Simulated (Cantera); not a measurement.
A Cantera script and what it prints.

```python
import numpy as np
import cantera as ct

gas_names = """
    C CF CF2 CF3 CF4 CH CHF3 CH2 CH2F2 CH3 CH3F CH4 C2 C2F2 C2F4 C2H C2HF C2H2,acetylene C2H2,vinylidene
    C2H3,vinyl C2H4 C2H5 C2H6 C3 C3H3,propargyl C3H4,allene C3H4,propyne C3H4,cyclo- C3H5,allyl
    C3H6,propylene C3H6,cyclo- C3H7,n-propyl C3H7,i-propyl C3H8 C4 C4H2 C4H4,1,3-cyclo- C4H6,butadiene
    C4H6,2-butyne C4H6,cyclo- C4H8,1-butene C4H8,cis2-buten C4H8,tr2-butene C4H8,isobutene C4H8,cyclo-
    C4H9,n-butyl C4H9,i-butyl C4H9,s-butyl C4H9,t-butyl C4H10,isobutane C4H10,n-butane C5 C5H6,1,3cyclo-
    C5H8,cyclo- C5H10,1-pentene C5H10,cyclo- C5H11,pentyl C5H11,t-pentyl C5H12,n-pentane C5H12,i-pentane
    CH3C(CH3)2CH3 C6H2 C6H5,phenyl C6H6 C6H10,cyclo- C6H12,1-hexene C6H12,cyclo- C6H13,n-hexyl
    C7H7,benzyl C7H8 C7H14,1-heptene C7H15,n-heptyl C7H16,n-heptane C8H8,styrene C8H10,ethylbenz
    C8H16,1-octene C8H17,n-octyl C8H18,isooctane C8H18,n-octane C9H19,n-nonyl C10H8,naphthale
    C10H21,n-decyl C12H9,o-bipheny C12H10,bipheny F F2 H HF H2 H2F2 H3F3 H4F4 H5F5 H6F6 H7F7
""".split()
cond_names = """
    C(gr) C6H6(L) C7H8(L) C8H18(L),n-octa
""".split()


def load(file, names, dense=False):
    # The tables refer to 1 bar. Condensed volumes are neglected.
    table = {s.name: s for s in ct.Species.list_from_file(file)}
    out = []
    for n in names:
        d = dict(table[n].input_data)
        d["thermo"] = dict(d["thermo"], **{"reference-pressure": 1e5})
        if dense:
            d["equation-of-state"] = {"model": "constant-volume", "density": "1e6 g/cm^3"}
        out.append(ct.Species.from_dict(d))
    return out


gas = ct.Solution(thermo="ideal-gas", species=load("nasa_gas.yaml", gas_names))
cond = {s.name: ct.Solution(thermo="fixed-stoichiometry", species=[s], name=s.name)
        for s in load("nasa_condensed.yaml", cond_names, dense=True)}
atoms = {
    'CF4': {'C': 1, 'F': 4},
    'H2': {'H': 2},
}
top_T = {'C(gr)': 4500}  # K; cautious upper limits of use, not melting points


def equilibrate(T, P, feed):
    n = {}
    for name, mol in feed.items():
        for a, k in atoms[name].items():
            n[a] = n.get(a, 0.0) + k * mol
    gas.TPX = T, P, n
    mass = sum(n.values()) * gas.mean_molecular_weight
    gas.equilibrate("TP")
    valid = [c for c in cond.values() if c.min_temp <= T <= top_T.get(c.name, c.max_temp)]
    mix = ct.Mixture([(gas, mass / gas.mean_molecular_weight)] + [(c, 0.0) for c in valid])
    mix.T, mix.P = T, P
    mix.equilibrate("TP", solver="vcs", rtol=1e-11, max_steps=5000)
    return mix


results = []
feed = {'CF4': 1, 'H2': 1.5}  # mol
P = 100000  # Pa
for T in [2998, 3048, 3098, 3148, 3198, 3248, 3298, 3348, 3398]:
    mix = equilibrate(T, P, feed)
    results.append((T, P, feed, dict(zip(mix.species_names, mix.species_moles))))
    x = sorted(zip(gas.X, gas.species_names), reverse=True)
    print(f"T = {T:g} K  P = {P:g} Pa  gas = {mix.phase_moles(0):.4g} mol")
    print("   x: " + "  ".join(f"{s} {v:.3e}" for v, s in x if v > 1e-06))
    print("   condensed (mol): " + ("  ".join(f"{mix.phase(i).name} {mix.phase_moles(i):.4g}"
          for i in range(1, mix.n_phases) if mix.phase_moles(i) > 1e-12) or "none"))
```

Result:

```
T = 2998 K  P = 100000 Pa  gas = 3.723 mol
   x: HF 8.045e-01  F 1.081e-01  CF2 7.133e-02  CF 1.245e-02  CF3 1.165e-03  H 1.131e-03  CF4 7.717e-04  C3 3.054e-04  H2 5.191e-05  C 4.973e-05  C2F2 3.979e-05  C2HF 3.363e-05  C2 3.101e-05  C2H 1.198e-05  CHF3 5.984e-06  C5 5.556e-06  H2F2 3.377e-06  C2H2,acetylene 3.210e-06  F2 1.813e-06  C2F4 1.156e-06  C4 1.026e-06
   condensed (mol): C(gr) 0.6763
T = 3048 K  P = 100000 Pa  gas = 3.75 mol
   x: HF 7.983e-01  F 1.172e-01  CF2 6.578e-02  CF 1.495e-02  H 1.531e-03  CF3 9.164e-04  C3 5.161e-04  CF4 4.621e-04  C 7.944e-05  H2 7.034e-05  C2 5.292e-05  C2HF 4.327e-05  C2F2 4.221e-05  C2H 2.009e-05  C5 1.090e-05  C2H2,acetylene 5.018e-06  CHF3 4.742e-06  H2F2 3.290e-06  C4 1.996e-06  F2 1.903e-06
   condensed (mol): C(gr) 0.6845
T = 3098 K  P = 100000 Pa  gas = 3.777 mol
   x: HF 7.919e-01  F 1.259e-01  CF2 6.004e-02  CF 1.773e-02  H 2.065e-03  C3 8.568e-04  CF3 7.128e-04  CF4 2.742e-04  C 1.250e-04  H2 9.550e-05  C2 8.874e-05  C2HF 5.518e-05  C2F2 4.411e-05  C2H 3.330e-05  C5 2.090e-05  C2H2,acetylene 7.822e-06  C4 3.800e-06  CHF3 3.736e-06  H2F2 3.204e-06  F2 1.969e-06
   condensed (mol): C(gr) 0.6902
T = 3148 K  P = 100000 Pa  gas = 3.805 mol
   x: HF 7.852e-01  F 1.342e-01  CF2 5.427e-02  CF 2.078e-02  H 2.775e-03  C3 1.399e-03  CF3 5.486e-04  C 1.938e-04  CF4 1.615e-04  C2 1.463e-04  H2 1.298e-04  C2HF 6.977e-05  C2H 5.461e-05  C2F2 4.547e-05  C5 3.925e-05  C2H2,acetylene 1.215e-05  C4 7.083e-06  H2F2 3.120e-06  CHF3 2.928e-06  F2 2.011e-06
   condensed (mol): C(gr) 0.6916
T = 3198 K  P = 100000 Pa  gas = 3.835 mol
   x: HF 7.779e-01  F 1.419e-01  CF2 4.863e-02  CF 2.408e-02  H 3.713e-03  C3 2.248e-03  CF3 4.182e-04  C 2.964e-04  C2 2.375e-04  H2 1.765e-04  CF4 9.439e-05  C2H 8.859e-05  C2HF 8.747e-05  C5 7.220e-05  C2F2 4.625e-05  C2H2,acetylene 1.881e-05  C4 1.294e-05  H2F2 3.035e-06  CHF3 2.283e-06  F2 2.028e-06  CH 1.303e-06
   condensed (mol): C(gr) 0.6869
T = 3248 K  P = 100000 Pa  gas = 3.868 mol
   x: HF 7.699e-01  F 1.489e-01  CF2 4.321e-02  CF 2.761e-02  H 4.946e-03  C3 3.557e-03  C 4.472e-04  C2 3.795e-04  CF3 3.159e-04  H2 2.399e-04  C2H 1.422e-04  C5 1.303e-04  C2HF 1.087e-04  CF4 5.483e-05  C2F2 4.649e-05  C2H2,acetylene 2.896e-05  C4 2.321e-05  H2F2 2.947e-06  CH 2.134e-06  F2 2.021e-06  CHF3 1.771e-06  C4H2 1.460e-06
   condensed (mol): C(gr) 0.6732
T = 3298 K  P = 100000 Pa  gas = 3.904 mol
   x: HF 7.607e-01  F 1.552e-01  CF2 3.810e-02  CF 3.136e-02  H 6.555e-03  C3 5.548e-03  C 6.665e-04  C2 5.978e-04  H2 3.253e-04  CF3 2.367e-04  C5 2.307e-04  C2H 2.257e-04  C2HF 1.340e-04  C2F2 4.619e-05  C2H2,acetylene 4.434e-05  C4 4.087e-05  CF4 3.168e-05  CH 3.456e-06  H2F2 2.853e-06  C4H2 2.523e-06  F2 1.992e-06  CHF3 1.367e-06
   condensed (mol): C(gr) 0.6468
T = 3348 K  P = 100000 Pa  gas = 3.947 mol
   x: HF 7.499e-01  F 1.607e-01  CF 3.528e-02  CF2 3.337e-02  H 8.637e-03  C3 8.534e-03  C 9.813e-04  C2 9.286e-04  H2 4.394e-04  C5 4.014e-04  C2H 3.543e-04  CF3 1.761e-04  C2HF 1.636e-04  C4 7.073e-05  C2H2,acetylene 6.737e-05  C2F2 4.543e-05  CF4 1.822e-05  CH 5.532e-06  C4H2 4.310e-06  H2F2 2.751e-06  F2 1.943e-06  CHF3 1.049e-06
   condensed (mol): C(gr) 0.6019
T = 3398 K  P = 100000 Pa  gas = 3.999 mol
   x: HF 7.367e-01  F 1.654e-01  CF 3.935e-02  CF2 2.904e-02  C3 1.296e-02  H 1.130e-02  C 1.428e-03  C2 1.423e-03  C5 6.867e-04  H2 5.897e-04  C2H 5.492e-04  C2HF 1.979e-04  CF3 1.302e-04  C4 1.204e-04  C2H2,acetylene 1.013e-04  C2F2 4.424e-05  CF4 1.044e-05  CH 8.742e-06  C4H2 7.263e-06  H2F2 2.636e-06  F2 1.879e-06
   condensed (mol): C(gr) 0.5305
```

Method: chemical equilibrium by Gibbs-energy minimisation in Cantera with the NASA 1993 tables (ideal gas, pure condensed phases). Gases not in the tables: C2F6 and larger saturated fluorocarbons.
